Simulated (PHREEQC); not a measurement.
1.2 mol of Quartz (SiO2) reacts with 1 kg of water at 25 °C by the database's rate law, with 39 m² per mol, salt factor 1. Oxygen alone is held at its pressure in air (log pO2 = -0.68). The system is closed to CO2. No other solid was allowed to form.

Base run: PHREEQC, ion-association model, phreeqc.dat. Each further column changes one thing. The table gives pH.

```
time (s)  base  surface area ten times larger  temperature from 25 to 40 °C
--------  ----  -----------------------------  ----------------------------
6250000   6.98                           6.89                          6.72
1.25e7    6.96                           6.84                          6.69
1.88e7    6.95                           6.82                          6.66
2.50e7    6.94                           6.81                          6.64
3.75e7    6.92                           6.80                          6.62
4.38e7    6.91                           6.80                          6.61
5.00e7    6.90                           6.80                          6.61
5.62e7    6.89                           6.80                          6.60
6.25e7    6.89                           6.80                          6.60
6.88e7    6.88                           6.80                          6.59
8.12e7    6.87                           6.80                          6.59
8.75e7    6.87                           6.80                          6.59
9.38e7    6.86                           6.80                          6.59
1.00e8    6.86                           6.80                          6.58
```

 At this temperature some constants are extrapolated from 25 °C, and those without enthalpy data are left unchanged.
